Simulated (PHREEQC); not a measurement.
Part of a PHREEQC output (ion-association model, wateq4f.dat) (species under 1e-09 mol/kgw left out):

```
Initial solution 1.

-----------------------------Solution composition------------------------------

	Elements           Molality       Moles

	Cl                5.500e-01   5.500e-01
	F                 1.100e-01   1.100e-01
	K                 1.900e-03   1.900e-03
	Na                5.500e-01   5.500e-01

----------------------------Description of solution----------------------------

                                       pH  =   2.061      Charge balance
                                       pe  =   4.000
                        Activity of water  =   0.979
                 Ionic strength (mol/kgw)  =   5.622e-01
                       Mass of water (kg)  =   1.000e+00
                 Total alkalinity (eq/kg)  =  -1.081e-01
                       Temperature (°C)  =  25.00
                  Electrical balance (eq)  =  -3.087e-16
 Percent error, 100*(Cat-|An|)/(Cat+|An|)  =  -0.00
                               Iterations  =   8
                                  Total H  = 1.111205e+02
                                  Total O  = 5.550622e+01

----------------------------Distribution of species----------------------------

                                               Log       Log       Log    mole V
   Species          Molality    Activity  Molality  Activity     Gamma  cm³/mol

   H+              1.142e-02   8.689e-03    -1.942    -2.061    -0.119      0.00
   H2O             5.551e+01   9.795e-01     1.744    -0.009     0.000     18.07
Cl            5.500e-01
   Cl-             5.500e-01   3.495e-01    -0.260    -0.457    -0.197     (0)
F             1.100e-01
   HF              6.716e-02   7.644e-02    -1.173    -1.117     0.056     (0)
   H2F2            1.338e-02   1.523e-02    -1.874    -1.817     0.056     (0)
   F-              9.413e-03   5.866e-03    -2.026    -2.232    -0.205     (0)
   HF2-            2.761e-03   1.720e-03    -2.559    -2.764    -0.205     (0)
   NaF             1.151e-03   1.310e-03    -2.939    -2.883     0.056     (0)
K             1.900e-03
   K+              1.900e-03   1.207e-03    -2.721    -2.918    -0.197     (0)
Na            5.500e-01
   Na+             5.488e-01   3.881e-01    -0.261    -0.411    -0.150     (0)
   NaF             1.151e-03   1.310e-03    -2.939    -2.883     0.056     (0)

------------------------------Saturation indices-------------------------------

  Phase               SI** log IAP   log K(298 K,   1 atm)

  H2(g)           -12.12    -15.27   -3.15  H2
  H2O(g)           -1.52     -0.01    1.51  H2O
  Halite           -2.45     -0.87    1.58  NaCl
  O2(g)           -58.96    -61.85   -2.89  O2

**For a gas, SI = log10(fugacity). Fugacity = pressure * phi / 1 atm.
  For ideal gases, phi = 1.
```

Task: What share of the F does its main species hold, and what mean charge does dissolved F carry?

Result: HF holds 61 % of the F; over all its species the charge per F is -0.11.

This is a speciation only: nothing precipitates in the calculation. Complexes and solids missing from the database can't appear. wateq4f.dat counts part of the HF as a dimer, H2F2, which phreeqc.dat doesn't know; its constant is uncertain. Rows of some solids may be left out of the saturation table. The pe isn't typed and stays at its default of 4, so the indices of metals, sulfur and redox gases mean little.
